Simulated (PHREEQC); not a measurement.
NaOH is added in steps, without added water, to 1 kg of water holding 26 mmol/kgw MgCl2, 98 mmol/kgw MgSO4 and 0.32 mmol/kgw LiCl, at 25 °C. No CO2 enters from the air. Solids allowed: Bischofite, Bloedite, Brucite, Epsomite, Halite, Hexahydrite, Kieserite, Mirabilite, Thenardite, MgCl2_4H2O. Others were left out.

Base run: PHREEQC, Pitzer model, pitzer.dat. Each further column changes one thing. The table gives pH.

```tsv
NaOH added (mol)	base	diluted 2-fold with water	MgCl2 left out	LiCl from 0.00032 to 0.00016 mol/kgw	no solid may form
0	6.80	6.85	6.85	6.80	6.80
0.01625	9.37	9.49	9.43	9.37	11.34
0.04875	9.40	9.57	9.48	9.40	11.90
0.065	9.43	9.63	9.51	9.43	12.06
0.08125	9.45	9.71	9.54	9.45	12.19
0.1138	9.50	10.03	9.62	9.50	12.41
0.13	9.53	11.63	9.68	9.53	12.50
0.1462	9.57	12.20	9.74	9.57	12.58
0.1787	9.66	12.58	9.99	9.66	12.71
0.195	9.73	12.69	10.53	9.73	12.77
0.2112	9.81	12.78	12.01	9.81	12.82
0.2437	10.28	12.92	12.51	10.28	12.91
0.26	11.90	12.97	12.63	11.90	12.96
```

 In at least one series the solution becomes supersaturated in solids that the run did not let form, among them Brucite.
